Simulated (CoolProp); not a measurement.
A simple Rankine cycle with isopentane: condensing at 324.15 K, boiler at 1.41 MPa, turbine inlet 499 K, turbine efficiency 0.65, pump efficiency 0.8, no recuperator. Each further row changes one setting.

The numbers come from the reference Helmholtz-energy equation of state, Lemmon 2006 in CoolProp. It is a short technical equation, of lower accuracy than the large ones.

| case | thermal efficiency (%) | net work (kJ/kg) | heat in (kJ/kg) | turbine exit temperature (K) | volume ratio over the turbine |
|---|---|---|---|---|---|
| as stated | ? | 60.9 | 686 | 465.4 | ? |
| condensing temperature 316.15 K | 9.7 | 68.7 | ? | 461.8 | 8.74 |
| boiler pressure 0.987 MPa | 7.4 | 51.2 | 695 | ? | ? |
| turbine efficiency 0.55 | 7.4 | ? | 686 | ? | 6.96 |

Question: Some entries are withheld; supply them.

Answer: 
- as stated, thermal efficiency (%): 8.9
- as stated, volume ratio over the turbine: 6.89
- condensing temperature 316.15 K, heat in (kJ/kg): 706
- boiler pressure 0.987 MPa, turbine exit temperature (K): 472.8
- boiler pressure 0.987 MPa, volume ratio over the turbine: 4.71
- turbine efficiency 0.55, net work (kJ/kg): 51.1
- turbine efficiency 0.55, turbine exit temperature (K): 469.4
